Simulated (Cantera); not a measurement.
Feed: 1 mol CH3SiCl3, 1.4 mol HCl, 160 mol H2.

Cantera equilibrium calculation (NASA polynomials, part measured and part estimated; ideal gas, pure solids and liquids). Candidate condensed phases: C, C6H6, C7H8, C8H18, Si, SiC; 109 gas species. The feed counts by its element totals alone. The tables' values for SiCl3 are old estimates. Rates play no part.

Task: What condenses at these points (T in °C, P in Pa): (2300, 100); (1800, 100); (1900, 560); (2100, 42000); (1700, 100); (1700, 42000); (1600, 7500)?

Result: 
```
T (°C)  P in Pa  condensed phases  Si condensed (%)
------  -------  ----------------  ----------------
2300        100          gas only               0.0
1800        100                 C               0.0
1900        560                 C               0.0
2100      42000               SiC              50.0
1700        100           C + SiC              68.6
1700      42000               SiC              95.7
1600       7500               SiC              97.4
```
